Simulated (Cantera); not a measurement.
A closed system holds: 1 mol CH₃OH, 0.12 mol NH₃, at 2998.15 K and 13.3 mbar.

Method: chemical equilibrium by Gibbs-energy minimisation in Cantera with the NASA 1993 tables (ideal gas, pure condensed phases). Candidate condensed phases: C, C₆H₆, C₇H₈, C₈H₁₈, H₂O; 136 gas species. Equilibrium is a limit: real reactors are often held back by kinetics, nucleation or transport.

Base state: H 0.584, CO 0.219, H₂ 0.184, N₂ 0.0131, N 1.36e-5, HCN 1.02e-5 (mole fractions); condensed: gas only.

What changes in the equilibrium state with this change: NH₃ from 0.12 to 0.44 mol?


```tsv
species	before	after
H	0.584	0.590
H₂	0.184	0.188
CO	0.219	0.182
N₂	0.0131	0.0400
N	1.36e-5	2.38e-5
HCN	1.02e-5	1.30e-5
O	9.28e-6	1.07e-5
```
